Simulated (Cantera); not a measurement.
Dilute partial oxidation

A perfectly stirred reactor is fed with 1.05 % C2H6, 3.16 % O2, 95.8 % N2, at 5.00 bar; it is held at 1025 K, and followed from long to short residence time.

Model: GRI-Mech 3.0 (53 species, 325 reactions), integrated in Cantera. The temperature is held fixed by assumption; the heat of reaction is taken as removed at once.

```csv
τ (s),x C2H6,x O2,x HO2,x NO,x CH2
2.5,0.000149,0.00147,3.52e-6,8.97e-11,4.55e-11
1.2,0.000201,0.00222,5.76e-6,8.16e-11,8.00e-11
0.59,0.000270,0.00329,9.10e-6,6.34e-11,1.30e-10
0.29,0.000372,0.00486,1.41e-5,4.19e-11,1.96e-10
0.14,0.000539,0.00716,2.16e-5,2.33e-11,2.75e-10
0.069,0.000816,0.0103,3.18e-5,1.08e-11,3.41e-10
0.034,0.00135,0.0147,4.50e-5,3.64e-12,3.49e-10
0.016,0.00298,0.0222,5.77e-5,<1e-12,1.64e-10
0.0080,0.0105,0.0316,5.38e-7,<1e-12,<1e-12
0.0039,0.0105,0.0316,2.63e-7,<1e-12,<1e-12
```
x: mole fraction; the columns are a selection and need not sum to one.
